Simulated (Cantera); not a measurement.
**Thermodynamics of roasting and sulfation, feed FeS2 + SO3 + H2O**

Charge: 1 mol FeS2, 2.3 mol SO3, 0.074 mol H2O.

Cantera equilibrium calculation (NASA polynomials, part measured and part estimated; ideal gas, pure solids and liquids). Candidate condensed phases: Fe, FeO, Fe(OH)2, Fe(OH)3, FeS, FeSO4, FeS2, Fe2O3, Fe2(SO4)3, Fe3O4, H2O, H2SO4, S; 22 gas species. Metal and sulfide melt together well below either melting point, which pure phases cannot show. Mutual solubility and eutectic melting of coexisting phases are not modelled. The tables' stoichiometric FeO is somewhat more stable than real wüstite, so its field is too wide. FeO, FeS: taken at fixed stoichiometry. Rates play no part.

Task: Map the stable condensed phases over T = 1050, 1100, 1150, 1200, 1250, 1300, 1350, 1400, 1450, 1500, 1550, 1600 K and P in Pa = 1000, 2100, 4600, 9800, 21000, 45000, 96000, 200000, 440000, 940000, 2000000.

Result: 
```
T in K \ P in Pa
            1000    2100    4600    9800   21000   45000   96000  200000  440000  940000 2000000
   1600        A       A       A       A       A       A       B       B       B       B       C
   1550        A       A       A       A       A       B       B       B       B       C       C
   1500        A       A       A       A       A       B       B       B       C       C       C
   1450        A       A       A       A       B       B       B       C       C       C       C
   1400        A       A       A       B       B       C       C       C       C       C       C
   1350        A       A       B       B       C       C       C       C       C       C       C
   1300        A       B       C       C       C       C       C       C       C       C       C
   1250        C       C       C       C       C       C       C       C       C       C       C
   1200        C       C       C       C       C       C       C       C       C       C       C
   1150        C       C       C       C       C       C       C       C       C       C       C
   1100        C       C       C       C       C       C       C       C       C       C       C
   1050        C       C       C       C       C       C       C       C       C       C       C
```
A: FeO; B: FeO + FeS; C: FeS + Fe3O4.
